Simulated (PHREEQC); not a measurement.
PHREEQC input (ion-association model, wateq4f.dat):

```
SOLUTION_MASTER_SPECIES
  An  An-  0  An  62.0  # stands for a non-complexing anion
SOLUTION_SPECIES
  An- = An-
    -log_k 0
    -gamma 3.0 0
PHASES
  Fix_H+
    H+ = H+
    -log_k 0
SOLUTION 1
  temp 25
  units mmol/kgw
  pH 7 charge
  Cl 0.064
  Cu(2) 0.032
  Na 50
  An 50
END
SELECTED_OUTPUT 1
  -reset false
  -pH true
  -pe true
  -ionic_strength true
  -water true
  -totals Cl Cu Na Cu(1) Cu(2)
  -molalities Hfo_wOH Hfo_wOH2+ Hfo_wO- Hfo_sOH Hfo_sOH2+ Hfo_sO- Hfo_sOCu+ Hfo_wOCu+
  -saturation_indices Tenorite Atacamite Halite
USER_PUNCH 1
  -headings sigma psi
  10 PUNCH EDL("sigma", "Hfo"), EDL("psi", "Hfo")
PRINT
  -reset false
USE solution 1
SURFACE 1
  Hfo_wOH 0.000157303 600 0.07
  Hfo_sOH 3.93258e-06
EQUILIBRIUM_PHASES 1
  Fix_H+ -3 HAn 10
    -force_equality true
  O2(g) -0.68 10
END
# ... the last block is repeated for the other 12 points of pH, with NaOH or the acid as the point needs
```

Selected output (columns that matter, 9 of 13 rows; pH added in front):

```
pH	mu	Cu	Na	m_Hfo_wOH	m_Hfo_wOH2+	m_Hfo_wO-	m_Hfo_sOH	m_Hfo_sOH2+	m_Hfo_sO-	si_Tenorite	si_Atacamite	si_Halite	sigma	psi
3	0.051347	3.1997e-05	0.05	5.6312e-06	0.00015167	4.7897e-09	1.407e-07	3.7895e-06	1.1967e-10	-6.4352	-12.256	-7.253	0.35715	0.16917
4	0.050277	3.1779e-05	0.05	3.2134e-05	0.00012494	1.8933e-07	7.6644e-07	2.98e-06	4.5157e-09	-4.4359	-9.2566	-7.2516	0.29396	0.15974
4.5	0.050181	3.0612e-05	0.05	5.4811e-05	0.00010151	6.7801e-07	9.9516e-07	1.843e-06	1.231e-08	-3.452	-7.7887	-7.2515	0.23905	0.14921
5	0.050133	2.7137e-05	0.05	7.719e-05	7.6288e-05	1.7893e-06	5.4969e-07	5.4326e-07	1.2742e-08	-2.5044	-6.3935	-7.2514	0.18355	0.13577
6	0.050048	7.38e-06	0.050002	9.9574e-05	2.9111e-05	7.8025e-06	9.3342e-08	2.7289e-08	7.3142e-09	-1.0764	-4.5374	-7.2513	0.10556	0.10791
7	0.050053	5.2102e-07	0.050041	9.8505e-05	1.106e-05	2.0099e-05	7.0193e-08	7.8811e-09	1.4322e-08	-0.533	-4.4505	-7.2509	0.051541	0.073336
7.5	0.050058	3.9309e-07	0.050051	9.5409e-05	7.9735e-06	2.6154e-05	6.7684e-08	5.6564e-09	1.8554e-08	-0.3889	-4.6623	-7.2509	0.030817	0.051344
8	0.050062	4.5813e-07	0.050059	9.206e-05	6.1935e-06	3.1348e-05	6.5456e-08	4.4037e-09	2.2289e-08	-0.2802	-4.9449	-7.2508	0.014634	0.027338
9	0.050079	6.8031e-07	0.050082	8.5068e-05	4.0753e-06	4.0679e-05	6.0958e-08	2.9202e-09	2.915e-08	-0.1019	-5.5884	-7.2506	-0.012201	-0.023094
```

The database's constant for dissolved Cu(OH)2 is higher than later reviews accept. The oxide is taken as insoluble; below pH 4 it would dissolve.
